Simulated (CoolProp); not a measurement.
Vapour-liquid equilibrium of R125 (1) + CF3OCH3 (HFE-143m) (2) at 8.86 bar; x and y are mole fractions of (1).

The numbers come from the multi-fluid Helmholtz-energy mixture model, Lemmon 2005 and Akasaka 2012; pair parameters Bell 2016 in CoolProp.

```json
[
 {"x": "0.05", "bubble temperature (°C)": "38.7", "y at the bubble point": "?", "dew temperature at overall composition x (°C)": "39.5", "liquid density (mol/L)": "10.40"},
 {"x": "0.125", "bubble temperature (°C)": "35.8", "y at the bubble point": "?", "dew temperature at overall composition x (°C)": "37.8", "liquid density (mol/L)": "10.44"},
 {"x": "0.2", "bubble temperature (°C)": "33.0", "y at the bubble point": "0.320", "dew temperature at overall composition x (°C)": "36.0", "liquid density (mol/L)": "10.49"},
 {"x": "0.275", "bubble temperature (°C)": "30.2", "y at the bubble point": "0.420", "dew temperature at overall composition x (°C)": "?", "liquid density (mol/L)": "10.53"},
 {"x": "0.35", "bubble temperature (°C)": "27.6", "y at the bubble point": "0.511", "dew temperature at overall composition x (°C)": "32.2", "liquid density (mol/L)": "10.56"},
 {"x": "0.425", "bubble temperature (°C)": "25.1", "y at the bubble point": "0.593", "dew temperature at overall composition x (°C)": "30.1", "liquid density (mol/L)": "10.59"},
 {"x": "0.5", "bubble temperature (°C)": "22.6", "y at the bubble point": "0.667", "dew temperature at overall composition x (°C)": "27.9", "liquid density (mol/L)": "10.61"},
 {"x": "0.575", "bubble temperature (°C)": "20.3", "y at the bubble point": "0.732", "dew temperature at overall composition x (°C)": "25.6", "liquid density (mol/L)": "10.63"},
 {"x": "0.65", "bubble temperature (°C)": "18.1", "y at the bubble point": "0.792", "dew temperature at overall composition x (°C)": "23.2", "liquid density (mol/L)": "10.64"},
 {"x": "0.725", "bubble temperature (°C)": "16.0", "y at the bubble point": "0.845", "dew temperature at overall composition x (°C)": "20.6", "liquid density (mol/L)": "10.65"},
 {"x": "0.8", "bubble temperature (°C)": "14.0", "y at the bubble point": "0.893", "dew temperature at overall composition x (°C)": "17.8", "liquid density (mol/L)": "10.65"},
 {"x": "0.875", "bubble temperature (°C)": "?", "y at the bubble point": "0.936", "dew temperature at overall composition x (°C)": "14.8", "liquid density (mol/L)": "10.65"},
 {"x": "0.95", "bubble temperature (°C)": "10.3", "y at the bubble point": "0.976", "dew temperature at overall composition x (°C)": "11.5", "liquid density (mol/L)": "10.64"}
]
```

**Question.** Complete the blanks.

**Answer.** 
- 0.05, y at the bubble point: 0.087
- 0.125, y at the bubble point: 0.209
- 0.275, dew temperature at overall composition x (°C): 34.1
- 0.875, bubble temperature (°C): 12.1

No azeotrope shows between x = 0.05 and 0.95.

Pair parameters are fitted to limited data, so mixtures are less certain than the pure fluids.
